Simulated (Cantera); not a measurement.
## Gas-phase reforming

A perfectly stirred reactor is fed with 35.7 % CH4, 64.3 % CO2, at 1.01 bar; it is held at 2198 K, and followed from long to short residence time.

Cantera simulation using GRI-Mech 3.0 (53 species, 325 reactions); the numbers are that mechanism's predictions, not measurements.

| τ (s) | x CH4 | x CO2 | x C2H | x H | x H2O2 | x CH2O | x CH2CO |
|---|---|---|---|---|---|---|---|
| 1.1 | 9.91e-5 | 0.0433 | 1.37e-9 | 0.00286 | 1.81e-10 | 2.19e-7 | 1.46e-7 |
| 0.45 | 0.000250 | 0.0434 | 8.04e-9 | 0.00278 | 1.73e-10 | 4.43e-7 | 3.85e-7 |
| 0.18 | 0.000614 | 0.0438 | 4.60e-8 | 0.00272 | 1.68e-10 | 9.79e-7 | 1.07e-6 |
| 0.072 | 0.00139 | 0.0450 | 2.26e-7 | 0.00266 | 1.68e-10 | 2.15e-6 | 3.06e-6 |
| 0.029 | 0.00282 | 0.0481 | 8.92e-7 | 0.00259 | 1.78e-10 | 4.51e-6 | 8.65e-6 |
| 0.012 | 0.00507 | 0.0554 | 2.69e-6 | 0.00247 | 2.06e-10 | 9.15e-6 | 2.23e-5 |
| 0.0047 | 0.00870 | 0.0726 | 6.77e-6 | 0.00225 | 2.72e-10 | 1.98e-5 | 5.46e-5 |
| 0.0019 | 0.0141 | 0.105 | 1.30e-5 | 0.00195 | 3.67e-10 | 4.28e-5 | 0.000111 |
| 0.00077 | 0.0238 | 0.161 | 1.99e-5 | 0.00164 | 4.31e-10 | 8.85e-5 | 0.000178 |
| 0.00031 | 0.0432 | 0.249 | 2.36e-5 | 0.00142 | 3.65e-10 | 0.000160 | 0.000204 |
x: mole fraction; the columns are a selection and need not sum to one.
